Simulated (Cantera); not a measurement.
A Cantera script and its output.

```python
import numpy as np
import cantera as ct

gas = ct.Solution("gri30.yaml")
gas.TP = 300, 100000
flame = ct.CounterflowDiffusionFlame(gas, width=0.02)
flame.fuel_inlet.X, flame.fuel_inlet.T = {'C2H6': 1}, 500
flame.oxidizer_inlet.X, flame.oxidizer_inlet.T = {'O2': 0.27, 'N2': 0.73}, 375
flame.set_refine_criteria(ratio=3, slope=0.12, curve=0.24, prune=0.03)
show = ['OH', 'H', 'NO', 'CO', 'C2H2']

rows = []
print(f"{'mdot':>8s}{'a_max':>10s}{'a_mean':>10s}{'Tmax/K':>9s}" + "".join(f"{s:>11s}" for s in show) + "   (peak mole fractions)")
for i, mdot in enumerate([0.25, 0.35, 0.48, 0.67, 0.94, 1.3, 1.8, 2.5, 3.5, 4.9]):  # kg/m2/s on the oxidiser side
    flame.oxidizer_inlet.mdot, flame.fuel_inlet.mdot = mdot, 0.76 * mdot
    flame.solve(loglevel=0, auto=(i == 0))
    if flame.T.max() < max(500, 375) + 100:
        print(f"{mdot:8.3g}  no burning solution found from the previous one")
        break
    dT = np.abs(np.gradient(flame.T, flame.grid))
    rows.append([flame.strain_rate("max"), flame.strain_rate("mean"), flame.T.max(),
                 *(flame.X[gas.species_index(s)].max() for s in show), max(dT[0], dT[-1]) / dT.max()])
    print(f"{mdot:8.3g}{rows[-1][0]:10.1f}{rows[-1][1]:10.1f}{rows[-1][2]:9.1f}" + "".join(f"{x:11.3e}" for x in rows[-1][3:-1]))
```

Output:

```
    mdot     a_max    a_mean   Tmax/K         OH          H         NO         CO       C2H2   (peak mole fractions)
    0.25     195.9      26.5   2314.6  1.320e-02  6.013e-03  5.164e-04  9.763e-02  5.421e-02
    0.35     263.4      37.1   2289.3  1.327e-02  6.391e-03  4.664e-04  9.641e-02  5.288e-02
    0.48     348.7      50.9   2266.1  1.325e-02  6.752e-03  4.254e-04  9.517e-02  5.145e-02
    0.67     470.1      71.1   2244.0  1.321e-02  7.143e-03  3.882e-04  9.386e-02  4.973e-02
    0.94     637.8      99.8   2224.0  1.315e-02  7.560e-03  3.542e-04  9.277e-02  4.803e-02
     1.3     854.2     138.0   2206.3  1.307e-02  7.975e-03  3.234e-04  9.192e-02  4.646e-02
     1.8    1143.1     191.0   2184.3  1.282e-02  8.316e-03  2.883e-04  9.091e-02  4.451e-02
     2.5    1535.8     265.3   2161.3  1.250e-02  8.623e-03  2.516e-04  9.004e-02  4.227e-02
     3.5    2078.6     371.4   2134.9  1.205e-02  8.855e-03  2.117e-04  8.942e-02  3.958e-02
     4.9    2811.9     520.0   2105.7  1.146e-02  8.977e-03  1.710e-04  8.924e-02  3.648e-02
```

Model: GRI-Mech 3.0 (53 species, 325 reactions), integrated in Cantera. GRI-Mech 3.0 has no aromatics or soot, which form on the fuel side of real flames. The maximum strain rate includes the flame's own expansion and is several times the mean.
